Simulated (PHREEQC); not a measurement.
PHREEQC input (Pitzer model, pitzer.dat):

```
SOLUTION 1
  temp 25
  units mol/kgw
  pH 7 charge
  K 3.4
  B 0.34
  Si 0.00018
END
```

Output (species under 1e-08 mol/kgw left out):

```
Initial solution 1.

-----------------------------Solution composition------------------------------

	Elements           Molality       Moles

	B                 3.400e-01   3.400e-01
	K                 3.400e+00   3.400e+00
	Si                1.800e-04   1.800e-04

----------------------------Description of solution----------------------------

                                       pH  =  14.789      Charge balance
                                       pe  =   4.000
    Specific Conductance (µS/cm,  25°C)  = 374023
                        Density (g/cm³)  =   1.16040
                               Volume (L)  =   1.04429
                        Activity of water  =   0.858
                 Ionic strength (mol/kgw)  =   3.400e+00
                       Mass of water (kg)  =   1.000e+00
                 Total alkalinity (eq/kg)  =   3.400e+00
                       Temperature (°C)  =  25.00
                  Electrical balance (eq)  =  -4.581e-09
 Percent error, 100*(Cat-|An|)/(Cat+|An|)  =  -0.00
                               Iterations  =  22
                         Gamma iterations  =   5
                      Osmotic coefficient  =   1.25269
                         Density of water  =   0.99704
                                  Total H  = 1.154324e+02
                                  Total O  = 5.992658e+01

----------------------------Distribution of species----------------------------

                                                    MacInnes  MacInnes
                                MacInnes       Log       Log       Log    mole V
   Species          Molality    Activity  Molality  Activity     Gamma  cm³/mol

   OH-             3.060e+00   5.341e+00     0.486     0.728     0.242      1.31
   H2O             5.551e+01   8.577e-01     1.744    -0.067     0.000     18.07
B             3.400e-01
   B(OH)4-         3.400e-01   2.535e-01    -0.469    -0.596    -0.128     (0)
   B(OH)3          2.158e-06   8.327e-07    -5.666    -6.079    -0.413     39.23
K             3.400e+00
   K+              3.400e+00   2.367e+00     0.531     0.374    -0.157     10.98
Si            1.800e-04
   H2SiO4-2        1.799e-04   3.173e-06    -3.745    -5.499    -1.753     (0)
   H3SiO4-         1.460e-07   7.582e-08    -6.836    -7.120    -0.285     29.68

------------------------------Saturation indices-------------------------------

  Phase               SI** log IAP   log K(298 K,   1 atm)

  Boric_acid,s     -6.05     -6.08   -0.03  B(OH)3
  Chalcedony       -8.39    -11.94   -3.55  SiO2
  H2O(g)           -1.57     -0.07    1.50  H2O
  K2B4O7:4H2O      -7.83      6.08   13.91  K2B4O7:4H2O
  KB5O8:4H2O      -19.71    -15.03    4.67  KB5O8:4H2O
  Quartz           -7.96    -11.94   -3.98  SiO2
  SiO2(a)          -9.28    -11.94   -2.66  SiO2

**For a gas, SI = log10(fugacity). Fugacity = pressure * phi / 1 atm.
  For ideal gases, phi = 1.
```

Precipitation was switched off in this run. In brines, pH and single-ion activities rest on the MacInnes convention. Rows of some solids may be left out of the saturation table. The pe isn't typed and stays at its default of 4, so the indices of metals, sulfur and redox gases mean little. The printed conductance leaves out ions that have no diffusion coefficient in the database.
